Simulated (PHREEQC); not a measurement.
Synthetic water in mmol/kgw, 50 °C, pH 6.87, pe 2.6:

```json
[
 {"constituent": "Na", "mmol/kgw": "0.000378"},
 {"constituent": "K", "mmol/kgw": "2.12e-05"},
 {"constituent": "Ca", "mmol/kgw": "0.000608"},
 {"constituent": "Mg", "mmol/kgw": "0.00017"},
 {"constituent": "Cl", "mmol/kgw": "0.000427"},
 {"constituent": "S(6)", "mmol/kgw": "0.000211"},
 {"constituent": "Alkalinity (meq/kgw)", "mmol/kgw": "0.0011"},
 {"constituent": "Si", "mmol/kgw": "2.52e-06"},
 {"constituent": "Fe(2)", "mmol/kgw": "5.38e-05"},
 {"constituent": "F", "mmol/kgw": "5.2e-05"},
 {"constituent": "B", "mmol/kgw": "1.36e-05"}
]
```

Valence states are taken as typed.

The numbers come from PHREEQC with the ion-association model, phreeqc.dat.

Problem. Give the saturation index SI = log(IAP/K) of Chalcedony (SiO2), Siderite (FeCO3), Quartz (SiO2), before anything precipitates. Which could form?

Solution. Chalcedony -5.32; Siderite -5.64; Quartz -4.96. All of them are undersaturated. (pH 6.87.)

Away from 25 °C the constants follow the database's enthalpies or fits; those with neither stay at their 25 °C values. SiF6-2 is the database's only silicon fluoride. Real BF4- forms and hydrolyses slowly; the run takes it at equilibrium. Fluoro complexes past AlF4- and FeF3 are missing from the database.

A positive SI says that a solid can form, not how fast.
